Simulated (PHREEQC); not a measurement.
Predominance of As at 10 °C: total As 3e-06 mol/kgw, F 0.03, in an inert sodium salt; pH is set by adding NaOH or an inert acid, and the ionic strength runs from 0.19 to 0.32 mol/kgw over the map. No CO2 enters from the air. The second axis is pe, inside the stability field of water, with full redox equilibrium. Solids allowed: Arsenolite, As_native. Others were left out.  Each point names the form that holds most of the As.

Equilibrium calculation in PHREEQC: ion-association model, wateq4f.dat.

### Question
Which form predominates at each of these points? (1) pH 1, pe 14 (Eh 0.79 V); (2) pH 9, pe 6.5 (Eh 0.37 V); (3) pH 13, pe -2.5 (Eh -0.14 V); (4) pH 4, pe 3.5 (Eh 0.20 V); (5) pH 4, pe 9.5 (Eh 0.53 V); (6) pH 4, pe 14 (Eh 0.79 V); (7) pH 13, pe -4 (Eh -0.22 V).

### Answer
(1) H3AsO4 (aq); (2) HAsO4-2; (3) AsO4-3; (4) H3AsO3 (aq); (5) H2AsO4-; (6) H2AsO4-; (7) AsO4-3.

Phases and species missing from the database can't appear, and slow reactions may keep a real system off this map. At this temperature some constants are extrapolated from 25 °C, and those without enthalpy data are left unchanged.
